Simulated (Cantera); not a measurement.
Cantera run, input and output.

```python
import numpy as np
import cantera as ct

gas = ct.Solution("gri30.yaml")
gas.TPX = 975, 980000, {'C2H6': 0.022, 'O2': 0.0027, 'N2': 1}
reactor = ct.IdealGasConstPressureReactor(gas, energy="off", clone=False)
net = ct.ReactorNet([reactor])
net.rtol, net.atol = 1e-08, 1e-18
show = ['C2H6', 'O2', 'C2H4', 'C2H2', 'N2O']
times = np.geomspace(3e-05, 10, 10)

steps = ct.SolutionArray(gas, extra=["t"])
rows = []
print(f"{'t/s':>10s}{'T/K':>9s}{'P/Pa':>11s}" + "".join(f"{s:>11s}" for s in show))
for t in times:
    while net.time < t:
        t_next = net.step()
        steps.append(gas.state, t=t_next)
    rows.append([np.interp(t, steps.t, y) for y in (steps.T, steps.P, *steps(*show).X.T)])
    print(f"{t:10.3e}{rows[-1][0]:9.1f}{rows[-1][1]:11.4g}" + "".join(f"{x:11.3e}" for x in rows[-1][2:]))
rate = np.gradient(steps.T, steps.t)
print("integrator steps:", len(steps.t))
if steps.T.max() > steps.T[0] + 200:
    print(f"time of steepest temperature rise: {steps.t[rate.argmax()]:.4e} s")
gas.TPX = 975, 980000, {'C2H6': 0.022, 'O2': 0.0027, 'N2': 1}
gas.equilibrate("TP")
print(f"equilibrium (TP): T = {gas.T:.1f} K  " + "  ".join(f"{s} {gas[s].X[0]:.3e}" for s in show))
```

It prints:

```
       t/s      T/K       P/Pa       C2H6         O2       C2H4       C2H2        N2O
 3.000e-05    975.0    9.8e+05  2.147e-02  2.635e-03  3.217e-11  1.915e-21  3.186e-19
 1.232e-04    975.0    9.8e+05  2.147e-02  2.635e-03  9.318e-10  4.391e-19  3.608e-17
 5.063e-04    975.0    9.8e+05  2.147e-02  2.635e-03  9.221e-09  3.037e-17  1.848e-15
 2.080e-03    975.0    9.8e+05  2.147e-02  2.635e-03  4.672e-08  7.500e-16  4.378e-14
 8.545e-03    975.0    9.8e+05  2.147e-02  2.635e-03  2.194e-07  1.491e-14  7.787e-13
 3.511e-02    975.0    9.8e+05  2.147e-02  2.634e-03  1.900e-06  6.557e-13  1.158e-11
 1.442e-01    975.0    9.8e+05  2.142e-02  2.618e-03  4.394e-05  2.421e-10  1.444e-10
 5.925e-01    975.0    9.8e+05  1.917e-02  1.777e-03  2.237e-03  6.521e-07  2.028e-09
 2.434e+00    975.0    9.8e+05  1.037e-02  4.513e-08  1.025e-02  5.092e-05  3.224e-09
 1.000e+01    975.0    9.8e+05  7.061e-03  5.964e-14  1.337e-02  1.045e-04  2.937e-09
integrator steps: 2273
equilibrium (TP): T = 975.0 K  C2H6 1.039e-04  O2 3.328e-34  C2H4 2.486e-03  C2H2 2.729e-04  N2O 3.038e-25
```

Cantera simulation using GRI-Mech 3.0 (53 species, 325 reactions); the numbers are that mechanism's predictions, not measurements. GRI-Mech 3.0 stops at C3 and has no aromatics, soot or wall deposition, so with more carbon than oxygen in the feed, carbon stays in small species such as C2H2 where larger ones or solid carbon would form. Below about 1000 K GRI-Mech 3.0 lacks low-temperature oxidation paths.
